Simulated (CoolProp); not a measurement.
A single-stage vapour-compression cycle with the fluid: evaporating at 279.15 K (dew point), condensing at 318.15 K (bubble point), superheat 10 K, subcooling 2 K, compressor efficiency 0.75, no pressure losses. The same conditions are run with several fluids, on thermodynamics alone (safety and materials aside).

Model: reference Helmholtz-energy equation of state of each fluid (R142b: Lemmon 2006; R407C: Lemmon 2003; R1234yf: Lemmon 2022; trans-2-butene: Lemmon 2005; C3F8 (R218): Lemmon 2006; dimethyl ether: Wu 2011), in CoolProp. Blends and air are pseudo-pure fits.

| fluid | cooling COP | pressure ratio | discharge temperature (K) | refrigerating effect (kJ/kg) | volumetric capacity (kJ/m³) |
|---|---|---|---|---|---|
| R142b | 4.63 | 3.32 | 339.6 | 174 | 1390 |
| R407C | 3.66 | 3.49 | 353.5 | 157 | 3570 |
| R1234yf | [?] | 2.99 | 330.5 | 117 | [?] |
| trans-2-butene | 4.70 | [?] | 337.8 | [?] | [?] |
| C3F8 (R218) | 3.57 | [?] | 320.9 | 52.2 | [?] |
| dimethyl ether | 4.60 | 3.09 | 348.3 | 352 | 2380 |

### Question
Complete the blanks.

### Answer

- R1234yf, cooling COP: 4.26
- R1234yf, volumetric capacity (kJ/m³): 2390
- trans-2-butene, pressure ratio: 3.43
- trans-2-butene, refrigerating effect (kJ/kg): 330
- trans-2-butene, volumetric capacity (kJ/m³): 986
- C3F8 (R218), pressure ratio: 2.87
- C3F8 (R218), volumetric capacity (kJ/m³): 2360
